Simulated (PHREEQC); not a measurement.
Consider water at 37 °C with 0.0033 mol/kgw NH4HS, 0.053 mol/kgw NaHCO3 and 0.00022 mol/kgw NaAsO2. Closed to the air; pH follows from the charge balance.

Model: ion-association model, wateq4f.dat, run in PHREEQC.

Precipitation was switched off in this run.

Question: Order these S species by the share of S that they hold, largest first: AsS(OH)(HS)-, H2S, HS-.

Answer: HS- (83 %), AsS(OH)(HS)- (13 %), H2S (3.9 %)

The pH is 8.03 and the ionic strength 0.0554 mol/kgw. Species that the database lacks are ignored. Constants without temperature data keep their 25 °C values here. The polysulfide entries of wateq4f.dat were taken out for this run.
